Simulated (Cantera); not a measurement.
Source: NASA polynomial tables (part measured, part estimated), evaluated in Cantera. Values are per mole of reaction as written; species without (g) are pure solids or liquids, kept so even where they would boil at 1 bar.

Question: Between 300 and 850 K, where is each reaction favourable under standard conditions?
- 2 Li + NO(g) = N(g) + Li2O
- Li2O + 2 N(g) = N2O(g) + 2 Li(g)

Answer: 
- 2 Li + NO(g) = N(g) + Li2O: ΔG° is -194 kJ at 300 K and -146 kJ at 850 K; it stays negative (K > 1). ΔH° is -221 kJ and ΔS° -89 J/K at 850 K.
- Li2O + 2 N(g) = N2O(g) + 2 Li(g): ΔG° is 8 kJ at 300 K and -69 kJ at 850 K; it changes sign between 300 and 675 K. ΔH° is 40 kJ and ΔS° 129 J/K at 850 K.
